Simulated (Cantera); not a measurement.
**Stirred combustor or abatement burner**

A perfectly stirred reactor is fed with C₂H₄ : O₂ : N₂ = 1 : 6.52 : 24.5 (molar parts), at 100000 Pa; it is adiabatic with a 725 K inlet, and is followed from long to short residence time, starting on the burning branch (τ in s: 0.083, 0.036, 0.015, 0.0067, 0.0029, 0.0012, 0.00054, 0.00023, 0.0001, 4.3e-05, 1.9e-05).

Cantera simulation using GRI-Mech 3.0 (53 species, 325 reactions); the numbers are that mechanism's predictions, not measurements. GRI-Mech 3.0 was tuned for natural gas; its chemistry of ethylene as a main component is partial and can be far from experiment.

```csv
τ (s),T (K),x C₂H₄,x O₂,x CO₂,x CH₂CO,x CH₄
0.083,1854,3.89e-6,0.110,0.0619,2.43e-6,4.30e-8
0.036,1847,6.31e-6,0.110,0.0615,4.32e-6,6.34e-8
0.015,1837,1.03e-5,0.110,0.0608,7.60e-6,9.43e-8
0.0067,1821,1.61e-5,0.110,0.0598,1.24e-5,1.41e-7
0.0029,1797,2.59e-5,0.110,0.0581,2.02e-5,2.36e-7
0.0012,1760,4.49e-5,0.111,0.0554,3.31e-5,4.81e-7
0.00054,1713,7.92e-5,0.112,0.0516,5.24e-5,1.11e-6
0.00023,1645,0.000167,0.115,0.0450,9.21e-5,3.50e-6
0.00010,1556,0.000460,0.121,0.0345,0.000196,1.58e-5
4.3e-5,725,0.0312,0.204,<1e-12,<1e-12,<1e-12
1.9e-5,725,0.0312,0.204,<1e-12,<1e-12,<1e-12
```
x: mole fraction; the columns are a selection and need not sum to one.
